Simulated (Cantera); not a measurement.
A perfectly stirred reactor is fed with C₂H₆ : O₂ : N₂ = 1 : 4.49 : 16.9 (molar parts), at 5.03 atm; it is adiabatic with a 800 K inlet, and is followed from long to short residence time, starting on the burning branch (τ in s: 0.043, 0.019, 0.0084, 0.0037, 0.0016, 0.00072, 0.00032, 0.00014, 6.2e-05, 2.7e-05, 1.2e-05).

Cantera simulation using GRI-Mech 3.0 (53 species, 325 reactions); the numbers are that mechanism's predictions, not measurements.

x: mole fraction; the columns are a selection and need not sum to one.

```json
[
 {"τ (s)": "0.043", "T (K)": "2354", "x C₂H₆": "?", "x O₂": "0.0413", "x HCN": "1.13e-7", "x H": "0.000167", "x HCO": "7.53e-9", "x CO₂": "0.0839"},
 {"τ (s)": "0.019", "T (K)": "2355", "x C₂H₆": "?", "x O₂": "0.0420", "x HCN": "1.76e-7", "x H": "0.000178", "x HCO": "1.66e-8", "x CO₂": "0.0838"},
 {"τ (s)": "0.0084", "T (K)": "2354", "x C₂H₆": "?", "x O₂": "0.0427", "x HCN": "2.38e-7", "x H": "0.000200", "x HCO": "3.69e-8", "x CO₂": "0.0835"},
 {"τ (s)": "0.0037", "T (K)": "2349", "x C₂H₆": "?", "x O₂": "0.0434", "x HCN": "2.90e-7", "x H": "0.000246", "x HCO": "8.31e-8", "x CO₂": "0.0828"},
 {"τ (s)": "0.0016", "T (K)": "2336", "x C₂H₆": "?", "x O₂": "0.0442", "x HCN": "3.29e-7", "x H": "0.000347", "x HCO": "1.90e-7", "x CO₂": "0.0815"},
 {"τ (s)": "0.00072", "T (K)": "2313", "x C₂H₆": "?", "x O₂": "0.0452", "x HCN": "3.59e-7", "x H": "0.000548", "x HCO": "4.20e-7", "x CO₂": "0.0794"},
 {"τ (s)": "0.00032", "T (K)": "2277", "x C₂H₆": "?", "x O₂": "0.0466", "x HCN": "3.96e-7", "x H": "0.000925", "x HCO": "9.46e-7", "x CO₂": "0.0762"},
 {"τ (s)": "0.00014", "T (K)": "2228", "x C₂H₆": "?", "x O₂": "0.0487", "x HCN": "4.72e-7", "x H": "0.00155", "x HCO": "2.19e-6", "x CO₂": "0.0718"},
 {"τ (s)": "6.2e-5", "T (K)": "2165", "x C₂H₆": "?", "x O₂": "0.0517", "x HCN": "6.25e-7", "x H": "0.00242", "x HCO": "5.04e-6", "x CO₂": "0.0660"},
 {"τ (s)": "2.7e-5", "T (K)": "2084", "x C₂H₆": "?", "x O₂": "0.0565", "x HCN": "9.40e-7", "x H": "0.00334", "x HCO": "1.19e-5", "x CO₂": "0.0576"},
 {"τ (s)": "1.2e-5", "T (K)": "1966", "x C₂H₆": "?", "x O₂": "0.0667", "x HCN": "1.69e-6", "x H": "0.00345", "x HCO": "2.82e-5", "x CO₂": "0.0428"}
]
```

Fill in the missing entries.


- 0.043, x C₂H₆: 7.98e-8
- 0.019, x C₂H₆: 1.77e-7
- 0.0084, x C₂H₆: 3.92e-7
- 0.0037, x C₂H₆: 8.63e-7
- 0.0016, x C₂H₆: 1.91e-6
- 0.00072, x C₂H₆: 3.96e-6
- 0.00032, x C₂H₆: 8.16e-6
- 0.00014, x C₂H₆: 1.70e-5
- 6.2e-5, x C₂H₆: 3.56e-5
- 2.7e-5, x C₂H₆: 8.27e-5
- 1.2e-5, x C₂H₆: 0.000258
